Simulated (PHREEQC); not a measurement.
PHREEQC input (ion-association model, phreeqc.dat):

```
SOLUTION 1
  temp 25
  units mol/kgw
  pH 7 charge
  F 0.11
  S(6) 0.00078
  Zn 0.00078
  Cl 0.00154
  Cu(2) 0.00077
END
```

Output:

```
Initial solution 1.

-----------------------------Solution composition------------------------------

	Elements           Molality       Moles

	Cl                1.540e-03   1.540e-03
	Cu(2)             7.700e-04   7.700e-04
	F                 1.100e-01   1.100e-01
	S(6)              7.800e-04   7.800e-04
	Zn                7.800e-04   7.800e-04

----------------------------Description of solution----------------------------

                                       pH  =   2.026      Charge balance
                                       pe  =   4.000
    Specific Conductance (µS/cm,  25°C)  = 4062
                        Density (g/cm³)  =   0.99820
                               Volume (L)  =   1.00424
                        Activity of water  =   0.998
                 Ionic strength (mol/kgw)  =   1.519e-02
                       Mass of water (kg)  =   1.000e+00
                 Total alkalinity (eq/kg)  =  -1.100e-01
                       Temperature (°C)  =  25.00
                  Electrical balance (eq)  =  -6.414e-12
 Percent error, 100*(Cat-|An|)/(Cat+|An|)  =  -0.00
                               Iterations  =   8
                                  Total H  = 1.111224e+02
                                  Total O  = 5.550934e+01

----------------------------Distribution of species----------------------------

                                               Log       Log       Log    mole V
   Species          Molality    Activity  Molality  Activity     Gamma  cm³/mol

   H+              1.047e-02   9.417e-03    -1.980    -2.026    -0.046      0.00
   OH-             1.218e-12   1.073e-12   -11.915   -11.970    -0.055     -4.01
   H2O             5.551e+01   9.979e-01     1.744    -0.001     0.000     18.07
Cl            1.540e-03
   Cl-             1.536e-03   1.355e-03    -2.813    -2.868    -0.055     18.16
   ZnCl+           1.794e-06   1.584e-06    -5.746    -5.800    -0.054    -13.88
   CuCl+           1.773e-06   1.565e-06    -5.751    -5.805    -0.054      0.72
   ZnCl2           2.239e-09   2.247e-09    -8.650    -8.648     0.002    102.03
   CuCl2           1.135e-09   1.139e-09    -8.945    -8.943     0.002     31.02
   ZnCl3-          3.870e-12   3.417e-12   -11.412   -11.466    -0.054     16.96
   ZnOHCl          2.058e-12   2.065e-12   -11.687   -11.685     0.002     (0)
   CuCl3-          6.204e-15   5.477e-15   -14.207   -14.261    -0.054     (0)
   ZnCl4-2         3.756e-15   2.321e-15   -14.425   -14.634    -0.209    145.56
   CuCl4-2         6.020e-20   3.720e-20   -19.220   -19.429    -0.209     (0)
Cu(2)         7.700e-04
   Cu+2            6.838e-04   4.292e-04    -3.165    -3.367    -0.202    -26.34
   CuF+            6.050e-05   5.348e-05    -4.218    -4.272    -0.054     (0)
   CuSO4           2.393e-05   2.401e-05    -4.621    -4.620     0.002     13.09
   CuCl+           1.773e-06   1.565e-06    -5.751    -5.805    -0.054      0.72
   CuCl2           1.135e-09   1.139e-09    -8.945    -8.943     0.002     31.02
   CuOH+           5.151e-10   4.548e-10    -9.288    -9.342    -0.054     (0)
   Cu2(OH)2+2      1.483e-13   9.051e-14   -12.829   -13.043    -0.215     (0)
   Cu(OH)2         1.003e-13   1.007e-13   -12.999   -12.997     0.002     (0)
   CuCl3-          6.204e-15   5.477e-15   -14.207   -14.261    -0.054     (0)
   CuCl4-2         6.020e-20   3.720e-20   -19.220   -19.429    -0.209     (0)
   Cu(OH)3-        7.274e-25   6.429e-25   -24.138   -24.192    -0.054     (0)
   Cu(OH)4-2       2.228e-35   1.359e-35   -34.652   -34.867    -0.215     (0)
F             1.100e-01
   HF              9.637e-02   9.671e-02    -1.016    -1.015     0.002     12.50
   F-              7.773e-03   6.847e-03    -2.109    -2.164    -0.055     -1.23
   HF2-            2.875e-03   2.541e-03    -2.541    -2.595    -0.054     22.15
   CuF+            6.050e-05   5.348e-05    -4.218    -4.272    -0.054     (0)
   ZnF+            4.752e-05   4.200e-05    -4.323    -4.377    -0.054     (0)
H(0)          1.251e-15
   H2              6.257e-16   6.279e-16   -15.204   -15.202     0.002     28.61
O(0)          0.000e+00
   O2              0.000e+00   0.000e+00   -61.979   -61.978     0.002     30.40
S(6)          7.800e-04
   SO4-2           4.442e-04   2.741e-04    -3.352    -3.562    -0.210     14.86
   HSO4-           2.839e-04   2.509e-04    -3.547    -3.600    -0.054     40.36
   ZnSO4           2.780e-05   2.790e-05    -4.556    -4.554     0.002     21.71
   CuSO4           2.393e-05   2.401e-05    -4.621    -4.620     0.002     13.09
   Zn(SO4)2-2      1.018e-07   6.214e-08    -6.992    -7.207    -0.215    -12.68
Zn            7.800e-04
   Zn+2            7.028e-04   4.342e-04    -3.153    -3.362    -0.209    -25.09
   ZnF+            4.752e-05   4.200e-05    -4.323    -4.377    -0.054     (0)
   ZnSO4           2.780e-05   2.790e-05    -4.556    -4.554     0.002     21.71
   ZnCl+           1.794e-06   1.584e-06    -5.746    -5.800    -0.054    -13.88
   Zn(SO4)2-2      1.018e-07   6.214e-08    -6.992    -7.207    -0.215    -12.68
   ZnCl2           2.239e-09   2.247e-09    -8.650    -8.648     0.002    102.03
   ZnOH+           5.709e-11   5.045e-11   -10.243   -10.297    -0.054     (0)
   ZnCl3-          3.870e-12   3.417e-12   -11.412   -11.466    -0.054     16.96
   ZnOHCl          2.058e-12   2.065e-12   -11.687   -11.685     0.002     (0)
   ZnCl4-2         3.756e-15   2.321e-15   -14.425   -14.634    -0.209    145.56
   Zn(OH)2         6.117e-17   6.139e-17   -16.213   -16.212     0.002     (0)
   Zn(OH)3-        2.327e-26   2.057e-26   -25.633   -25.687    -0.054     (0)
   Zn(OH)4-2       5.662e-37   3.455e-37   -36.247   -36.462    -0.215     (0)

------------------------------Saturation indices-------------------------------

  Phase               SI** log IAP   log K(298 K,   1 atm)

  H2(g)           -12.10    -15.20   -3.10  H2
  H2O(g)           -1.50     -0.00    1.50  H2O
  O2(g)           -59.09    -61.98   -2.89  O2
  Zn(OH)2(e)      -10.81      0.69   11.50  Zn(OH)2

**For a gas, SI = log10(fugacity). Fugacity = pressure * phi / 1 atm.
  For ideal gases, phi = 1.
```

This is a speciation only: nothing precipitates in the calculation. Rows of some solids may be left out of the saturation table. The pe isn't typed and stays at its default of 4, so the indices of metals, sulfur and redox gases mean little. The printed conductance leaves out ions that have no diffusion coefficient in the database.
